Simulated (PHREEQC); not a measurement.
Sulfide liquor: speciation

Make-up at 71 °C: 60 mmol/kgw NaHS, 0.064 mmol/kgw NaCl and 150 mmol/kgw ZnCl2. Closed to the air; pH follows from the charge balance.

All values are PHREEQC results (ion-association model, phreeqc.dat), not measurements.

**Question.** Give the saturation index SI = log(IAP/K) of Halite (NaCl), Sphalerite (ZnS), before anything precipitates. Which could form?

**Answer.** Halite -3.79; Sphalerite +6.40. Supersaturated: Sphalerite. (pH 4.73.)

Away from 25 °C the constants follow the database's enthalpies or fits; those with neither stay at their 25 °C values.

A positive SI says that a solid can form, not how fast.
